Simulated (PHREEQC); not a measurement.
A made-up water analysis in mmol/kgw, 25 °C, pH 6.26, pe 9.8:

```csv
constituent,mmol/kgw
Na,174
K,4.94
Ca,18.2
Mg,21.5
Cl,227
S(6),10.7
Alkalinity (meq/kgw),1.8
Si,0.0412
Ba,0.02
```

Valence states are taken as typed.

Model: ion-association model, phreeqc.dat, run in PHREEQC.

This is a speciation only: nothing precipitates in the calculation.

What activity of water, specific conductance does the model give?

activity of water 0.992; specific conductance 23000 µS/cm.

In which forms is C present?

HCO3- 49 %, CO2 42 %, MgHCO3+ 3.7 %, CaHCO3+ 3.0 %, NaHCO3 2.4 % of the C.

Examples of supersaturated solids here: Barite. Others may be too. Complexes and solids missing from the database can't appear.
